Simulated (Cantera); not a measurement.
A Cantera script and what it prints.

```python
import numpy as np
import cantera as ct

gas_names = """
    C CCL CCLF3 CCL2 CCL2F2 CCL3 CCL3F CCL4 CF CF2 CF3 CF4 C2 C2CL2 C2CL4 C2CL6 C2F2 C2F4 C3 C4 C5 CL
    CLF CLF3 CL2 F F2
""".split()
cond_names = """
    C(gr)
""".split()


# ... load() reads the species with a 1 bar reference pressure and builds the phases ...
atoms = {
    'CCl4': {'C': 1, 'CL': 4},
    'F2': {'F': 2},
}
top_T = {'C(gr)': 4500}  # K; cautious upper limits of use, not melting points


# ... equilibrate(T, P, feed) seeds the gas with the atoms and calls Mixture.equilibrate('TP', solver="vcs", rtol=1e-11, max_steps=5000) ...
results = []
feed = {'CCl4': 1, 'F2': 0.91}  # mol
T = 3248.15  # K
P = 1333.22  # Pa
mix = equilibrate(T, P, feed)
results.append((T, P, feed, dict(zip(mix.species_names, mix.species_moles))))
print(gas.report(threshold=1e-06))
for i in range(1, mix.n_phases):
    print(f"{mix.phase(i).name:16s} {mix.phase_moles(i):12.5e} mol")
```

Result:

```
       temperature   3248.2 K
          pressure   1333.2 Pa
           density   0.0015057 kg/m^3
  mean mol. weight   30.5 kg/kmol
   phase of matter   gas

                          1 kg             1 kmol
                     ---------------   ---------------
          enthalpy         7.266e+06        2.2161e+08  J
   internal energy        6.3806e+06        1.9461e+08  J
           entropy            8751.9        2.6693e+05  J/K
    Gibbs function       -2.1161e+07       -6.4542e+08  J
 heat capacity c_p             752.7             22957  J/K
 heat capacity c_v            480.09             14643  J/K

                      mass frac. Y      mole frac. X     chem. pot. / RT
                     ---------------   ---------------   ---------------
                 C         0.0066625          0.016918           -4.5833
               CCL        0.00010646        6.8413e-05           -28.669
                CF          0.025441          0.025023           -30.237
               CF2         0.0015378        0.00093793            -55.89
                C2         0.0056968          0.007233           -9.1666
                C3          0.040344          0.034149            -13.75
                C4        0.00017685        0.00011227           -18.333
                C5        0.00062506        0.00031745           -22.917
                CL           0.75254           0.64745           -24.085
               CLF        3.1022e-05        1.7378e-05           -49.739
               CL2        6.4591e-05        2.7786e-05           -48.171
                 F           0.16677           0.26774           -25.653
     [  +15 minor]        3.9287e-06        1.5639e-06

C(gr)             0.00000e+00 mol
```

Equilibrium computed with Cantera from the NASA thermochemical tables; the gas is ideal and each condensed phase is pure. The tables' values for CCl are old estimates; treat these amounts as uncertain.
